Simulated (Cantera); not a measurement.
A closed system holds: 1 mol Ti(NMe₂)₄, 1 mol H₂O, 160 mol N₂, held at 100000 Pa.

Equilibrium computed with Cantera from the NASA thermochemical tables; the gas is ideal and each condensed phase is pure. Candidate condensed phases: C, C₆H₆, C₇H₈, C₈H₁₈, H₂O, Ti, TiC, TiN, TiO, TiO₂, Ti₂O₃, Ti₃O₅, Ti₄O₇; 139 gas species. The feed counts by its element totals alone. TiN, TiC: taken at fixed stoichiometry. Condensed phases not in the tables: solid solutions among these carbides, nitrides and lower oxides. Rates play no part.

log p: log10 of the partial pressure in bar; n: condensed amount in mol.

| T (K) | log p N₂ | log p H₂ | log p CO | log p HCN | log p H | log p HNC | n C(graphite) | n TiN(s) | n TiC(s) |
|---|---|---|---|---|---|---|---|---|---|
| 1648 | -0.04 | -1.13 | -2.24 | -3.15 | ___ | -4.73 | 6.87 | 1.00 | 0 |
| 1723 | -0.04 | -1.13 | -2.24 | -2.97 | ___ | -4.47 | 6.80 | 1.00 | 0 |
| 1798 | -0.04 | -1.14 | -2.24 | -2.80 | ___ | -4.22 | 6.71 | 1.00 | 0 |
| 1873 | -0.04 | -1.14 | -2.24 | -2.65 | ___ | -4.00 | 6.58 | 1.00 | 0 |
| 1948 | -0.04 | -1.14 | -2.25 | -2.51 | ___ | -3.80 | 5.42 | 0 | 1.00 |
| 2023 | -0.04 | -1.15 | -2.25 | -2.38 | ___ | -3.61 | 5.21 | 0 | 1.00 |
| 2098 | -0.04 | -1.15 | -2.25 | -2.27 | ___ | -3.44 | 4.95 | 0 | 1.000 |

Q: Complete the blanks.

A: 
- 1648, log p H: -4.62
- 1723, log p H: -4.31
- 1798, log p H: -4.02
- 1873, log p H: -3.76
- 1948, log p H: -3.52
- 2023, log p H: -3.29
- 2098, log p H: -3.09
